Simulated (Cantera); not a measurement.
## Adiabatic ignition

An adiabatic, constant-pressure homogeneous reactor starts with CH4 : H2 : O2 : N2 = 1 : 1.4 : 7.11 : 26.7 (molar parts), at 1225 K and 30.0 bar.

Cantera simulation using GRI-Mech 3.0 (53 species, 325 reactions); the numbers are that mechanism's predictions, not measurements. The pressure lies above the range GRI-Mech 3.0 was tuned for (to about 10 atm).

```json
[
 {"t (s)": "1.00e-6", "T (K)": "1225", "x CH4": "0.0276", "x H2": "0.0387", "x O2": "0.196", "x CH2O": "3.46e-10", "x H2O2": "4.81e-10", "x CO": "<1e-12", "x HCN": "<1e-12"},
 {"t (s)": "3.22e-6", "T (K)": "1225", "x CH4": "0.0276", "x H2": "0.0387", "x O2": "0.196", "x CH2O": "3.25e-9", "x H2O2": "5.22e-9", "x CO": "2.07e-12", "x HCN": "<1e-12"},
 {"t (s)": "1.04e-5", "T (K)": "1225", "x CH4": "0.0276", "x H2": "0.0387", "x O2": "0.196", "x CH2O": "2.66e-8", "x H2O2": "5.49e-8", "x CO": "5.05e-11", "x HCN": "<1e-12"},
 {"t (s)": "3.34e-5", "T (K)": "1225", "x CH4": "0.0276", "x H2": "0.0387", "x O2": "0.196", "x CH2O": "3.64e-7", "x H2O2": "6.10e-7", "x CO": "2.02e-9", "x HCN": "<1e-12"},
 {"t (s)": "0.000107", "T (K)": "1229", "x CH4": "0.0274", "x H2": "0.0382", "x O2": "0.196", "x CH2O": "0.000143", "x H2O2": "5.78e-5", "x CO": "1.08e-5", "x HCN": "<1e-12"},
 {"t (s)": "0.000346", "T (K)": "2088", "x CH4": "<1e-12", "x H2": "2.70e-5", "x O2": "0.124", "x CH2O": "<1e-12", "x H2O2": "4.50e-7", "x CO": "3.90e-5", "x HCN": "<1e-12"},
 {"t (s)": "0.00111", "T (K)": "2087", "x CH4": "<1e-12", "x H2": "2.70e-5", "x O2": "0.124", "x CH2O": "<1e-12", "x H2O2": "4.50e-7", "x CO": "3.90e-5", "x HCN": "<1e-12"},
 {"t (s)": "0.00359", "T (K)": "2087", "x CH4": "<1e-12", "x H2": "2.70e-5", "x O2": "0.124", "x CH2O": "<1e-12", "x H2O2": "4.49e-7", "x CO": "3.90e-5", "x HCN": "<1e-12"},
 {"t (s)": "0.0116", "T (K)": "2087", "x CH4": "<1e-12", "x H2": "2.68e-5", "x O2": "0.124", "x CH2O": "<1e-12", "x H2O2": "4.48e-7", "x CO": "3.88e-5", "x HCN": "<1e-12"},
 {"t (s)": "0.0372", "T (K)": "2084", "x CH4": "<1e-12", "x H2": "2.65e-5", "x O2": "0.123", "x CH2O": "<1e-12", "x H2O2": "4.44e-7", "x CO": "3.82e-5", "x HCN": "<1e-12"},
 {"t (s)": "0.120", "T (K)": "2079", "x CH4": "<1e-12", "x H2": "2.57e-5", "x O2": "0.122", "x CH2O": "<1e-12", "x H2O2": "4.35e-7", "x CO": "3.69e-5", "x HCN": "<1e-12"},
 {"t (s)": "0.386", "T (K)": "2073", "x CH4": "<1e-12", "x H2": "2.47e-5", "x O2": "0.121", "x CH2O": "<1e-12", "x H2O2": "4.24e-7", "x CO": "3.53e-5", "x HCN": "<1e-12"},
 {"t (s)": "1.24", "T (K)": "2072", "x CH4": "<1e-12", "x H2": "2.45e-5", "x O2": "0.120", "x CH2O": "<1e-12", "x H2O2": "4.23e-7", "x CO": "3.51e-5", "x HCN": "<1e-12"},
 {"t (s)": "4.00", "T (K)": "2072", "x CH4": "<1e-12", "x H2": "2.45e-5", "x O2": "0.120", "x CH2O": "<1e-12", "x H2O2": "4.23e-7", "x CO": "3.51e-5", "x HCN": "<1e-12"}
]
```
x: mole fraction; the columns are a selection and need not sum to one.

```json
{
 "time_of_steepest_temperature_rise": "0.185 ms",
 "temperature at 4.00 s": "2072 K",
 "equilibrium_temperature": "2072 K",
 "x(CH4) at 4.00 s": "<1e-12 (gas-phase equilibrium <1e-12)",
 "x(H2) at 4.00 s": "2.45e-5 (gas-phase equilibrium 2.45e-5)",
 "x(O2) at 4.00 s": "0.120 (gas-phase equilibrium 0.120)"
}
```
